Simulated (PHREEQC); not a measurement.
PHREEQC input (ion-association model, phreeqc.dat):

```
SOLUTION 1
  temp 83
  units mol/kgw
  pH 7 charge
  N(5) 1.1
  Cl 0.146
  Mg 0.073
END
```

Output (species under 1e-08 mol/kgw left out):

```
Initial solution 1.

-----------------------------Solution composition------------------------------

	Elements           Molality       Moles

	Cl                1.460e-01   1.460e-01
	Mg                7.300e-02   7.300e-02
	N(5)              1.100e+00   1.100e+00

----------------------------Description of solution----------------------------

                                       pH  =   0.105      Charge balance
                                       pe  =   4.000
    Specific Conductance (µS/cm,  83°C)  = 699555
                        Density (g/cm³)  =   1.00704
                               Volume (L)  =   1.06875
                        Activity of water  =   0.959
                 Ionic strength (mol/kgw)  =   1.319e+00
                       Mass of water (kg)  =   1.000e+00
                 Total alkalinity (eq/kg)  =  -1.100e+00
                       Temperature (°C)  =  83.00
                  Electrical balance (eq)  =   7.675e-15
 Percent error, 100*(Cat-|An|)/(Cat+|An|)  =   0.00
                               Iterations  =  11
                                  Total H  = 1.121124e+02
                                  Total O  = 5.880622e+01

----------------------------Distribution of species----------------------------

                                               Log       Log       Log    mole V
   Species          Molality    Activity  Molality  Activity     Gamma  cm³/mol

   H+              1.100e+00   7.846e-01     0.041    -0.105    -0.147      0.00
   H2O             5.551e+01   9.589e-01     1.744    -0.018     0.000     18.58
Cl            1.460e-01
   Cl-             1.460e-01   8.183e-02    -0.836    -1.087    -0.251     18.84
Mg            7.300e-02
   Mg+2            7.300e-02   1.930e-02    -1.137    -1.714    -0.578    -21.69
N(5)          1.100e+00
   NO3-            1.100e+00   5.452e-01     0.041    -0.263    -0.305     33.22

------------------------------Saturation indices-------------------------------

  Phase               SI** log IAP   log K(356 K,   1 atm)

  H2(g)            -8.45    -11.57   -3.13  H2
  H2O(g)           -0.30     -0.02    0.28  H2O
  O2(g)           -50.50    -53.61   -3.11  O2

**For a gas, SI = log10(fugacity). Fugacity = pressure * phi / 1 atm.
  For ideal gases, phi = 1.
```

This is a speciation only: nothing precipitates in the calculation. The ionic strength is past about 0.7 mol/kgw, beyond the range of this activity model, so the values are rough. Constants without temperature data keep their 25 °C values here. Rows of some solids may be left out of the saturation table. The pe isn't typed and stays at its default of 4, so the indices of metals, sulfur and redox gases mean little. Solids whose constants lack an enthalpy keep their 25 °C log K in the table.
